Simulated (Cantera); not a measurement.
Cantera with NASA thermochemical tables; ideal gases at 1 bar, condensed phases pure. Values are per mole of reaction as written; species without (g) are pure solids or liquids, kept so even where they would boil at 1 bar. NbO: taken at fixed stoichiometry.

2 OH(g) + 2 NbO ⇌ 2 NbO₂(g) + H₂(g), with ΔH° = 360.6 kJ and ΔS° = 216.8 J/K at 300 K.

Q: How far is the shortcut ΔG° ≈ ΔH°(300 K) − T·ΔS°(300 K) from the full temperature-dependent value at 548, 573, 598, 623, 648, 673, 698 K?

A: 
| T (K) | shortcut (kJ) | full (kJ) | difference (kJ) | difference in log10 K |
|---|---|---|---|---|
| 548 | 241.8 | 243.7 | -1.9 | 0.18 |
| 573 | 236.3 | 238.6 | -2.3 | 0.21 |
| 598 | 230.9 | 233.6 | -2.7 | 0.23 |
| 623 | 225.5 | 228.6 | -3.1 | 0.26 |
| 648 | 220.1 | 223.6 | -3.5 | 0.28 |
| 673 | 214.7 | 218.6 | -3.9 | 0.30 |
| 698 | 209.2 | 213.6 | -4.4 | 0.33 |
The shortcut ignores the heat-capacity change of the reaction.
